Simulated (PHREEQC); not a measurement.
Dissolve 0.17 mol/kgw CaCl2 and 1.1e-06 mol/kgw H4SiO4 at 25 °C. Closed to the air; pH follows from the charge balance.

The numbers come from PHREEQC with the ion-association model, phreeqc.dat.

**Question.** Give the saturation index SI = log(IAP/K) of Quartz (SiO2), Chalcedony (SiO2), before anything precipitates. Which could form?

**Answer.** Quartz -1.92; Chalcedony -2.35. All of them are undersaturated. (pH 6.85.)

A positive SI says that a solid can form, not how fast.
